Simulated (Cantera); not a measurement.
Input (Python, Cantera) and output of one run.

```python
import numpy as np
import cantera as ct

gas_names = """
    TiO O N2 N2O
""".split()
cond_names = """
    Ti3O5(a) Ti3O5(b) Ti3O5(L) TiO2(ru) TiO2(L) Ti2O3(a) Ti2O3(b) Ti2O3(L) Ti(a) Ti(b) Ti(L)
""".split()


# ... load() reads the species with a 1 bar reference pressure and builds the phases ...
species = {s.name: s for s in load("nasa_gas.yaml", gas_names) + load("nasa_condensed.yaml", cond_names)}
# Each term lists the table entries of one substance; the one whose range holds T is used.
reactions = {
    'Ti3O5 = 3 TiO(g) + 2 O(g)':
        [(-1, ['Ti3O5(a)', 'Ti3O5(b)', 'Ti3O5(L)']), (3, ['TiO']), (2, ['O'])],
    'Ti3O5 + O(g) = 3 TiO2':
        [(-1, ['Ti3O5(a)', 'Ti3O5(b)', 'Ti3O5(L)']), (-1, ['O']), (3, ['TiO2(ru)', 'TiO2(L)'])],
    '3 N2(g) + Ti2O3 = 2 Ti + 3 N2O(g)':
        [(-3, ['N2']), (-1, ['Ti2O3(a)', 'Ti2O3(b)', 'Ti2O3(L)']), (2, ['Ti(a)', 'Ti(b)', 'Ti(L)']), (3, ['N2O'])],
}


def pick(names, T):
    return next(species[n] for n in names if species[n].thermo.min_temp <= T <= species[n].thermo.max_temp)


results = []
for label, terms in reactions.items():
    print(label)
    print("     T/K   dH/kJ  dS/(J/K)   dG/kJ   log10 K")
    for T in [473, 498, 523, 548, 573, 598, 623, 648, 673]:
        used = [(nu, pick(names, T)) for nu, names in terms]
        dH = sum(nu * s.thermo.h(T) for nu, s in used) / 1e6
        dS = sum(nu * s.thermo.s(T) for nu, s in used) / 1e3
        dG = dH - T * dS / 1e3
        logK = -dG * 1e6 / (ct.gas_constant * T * np.log(10))
        results.append((label, T, dH, dS, dG, logK, [s.name for _, s in used]))
        print(f"{T:8g} {dH:8.1f} {dS:8.1f} {dG:8.1f} {logK:8.2f}")
```

Output:

```
Ti3O5 = 3 TiO(g) + 2 O(g)
     T/K   dH/kJ  dS/(J/K)   dG/kJ   log10 K
     473   3101.9    849.3   2700.1  -298.17
     498   3101.0    847.5   2678.9  -280.98
     523   3100.1    845.7   2657.7  -265.44
     548   3099.1    844.0   2636.6  -251.31
     573   3098.2    842.4   2615.5  -238.43
     598   3097.3    840.7   2594.5  -226.62
     623   3096.3    839.2   2573.5  -215.77
     648   3095.3    837.6   2552.5  -205.75
     673   3094.3    836.1   2531.6  -196.49
Ti3O5 + O(g) = 3 TiO2
     T/K   dH/kJ  dS/(J/K)   dG/kJ   log10 K
     473   -639.9   -175.3   -557.0    61.51
     498   -640.0   -175.5   -552.6    57.96
     523   -640.1   -175.7   -548.2    54.75
     548   -640.1   -175.7   -543.8    51.84
     573   -640.2   -175.8   -539.4    49.17
     598   -640.2   -175.8   -535.0    46.73
     623   -640.2   -175.8   -530.6    44.49
     648   -640.2   -175.8   -526.2    42.42
     673   -640.2   -175.8   -521.8    40.50
3 N2(g) + Ti2O3 = 2 Ti + 3 N2O(g)
     T/K   dH/kJ  dS/(J/K)   dG/kJ   log10 K
     473   1760.2     55.9   1733.8  -191.47
     498   1759.6     54.5   1732.4  -181.71
     523   1758.9     53.2   1731.1  -172.89
     548   1758.3     52.0   1729.8  -164.88
     573   1757.7     50.9   1728.5  -157.57
     598   1757.0     49.9   1727.2  -150.87
     623   1756.4     48.9   1726.0  -144.71
     648   1755.8     47.9   1724.8  -139.03
     673   1755.3     47.0   1723.6  -133.77
```

Standard-state values (1 bar) from the NASA 1993 polynomials, evaluated with Cantera. Condensed species are held in their standard states even where they would react or evaporate.
